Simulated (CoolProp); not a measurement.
The fluid at 293.15 K and 0.169 MPa (stagnation) flows isentropically through a choked orifice. The same conditions are run with several fluids, on thermodynamics alone (safety and materials aside).

Values from CoolProp's reference Helmholtz-energy equation of state of each fluid (CF3OCH3 (HFE-143m): Akasaka 2012; hydrogen chloride: Thol 2018; R407C: Lemmon 2003; CH3F (R41): Lemmon 2006; ethylene: Smukala 2000). Blends and air are pseudo-pure fits.

```csv
fluid,throat to inlet pressure ratio,mass flux (kg/(m² s)),throat temperature (K)
CF3OCH3 (HFE-143m),0.587,691,?
hydrogen chloride,?,450,244.5
R407C,?,646,273.7
CH3F (R41),0.545,?,254.9
ethylene,0.552,380,259.4
```

Q: Some entries are withheld; supply them.

A: 
- CF3OCH3 (HFE-143m), throat temperature (K): 278.1
- hydrogen chloride, throat to inlet pressure ratio: 0.529
- R407C, throat to inlet pressure ratio: 0.578
- CH3F (R41), mass flux (kg/(m² s)): 424
